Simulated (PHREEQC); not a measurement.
Solution (25 °C): 0.019 mol SrCl2, 0.18 mol Na2SO4 and 0.097 mol KCl per kg of water. Closed to the air; pH follows from the charge balance.

All values are PHREEQC results (ion-association model, phreeqc.dat), not measurements.

Precipitation was switched off in this run.

**Question.** Estimate the ionic strength.

**Answer.** ionic strength 0.552 mol/kgw.

**Question.** In which forms is Na present?

**Answer.** Na+ 89 %, NaSO4- 11 % of the Na.

Saturation is exceeded, for instance for Celestite; the values hold only as long as no solid forms. Complexes and solids missing from the database can't appear.
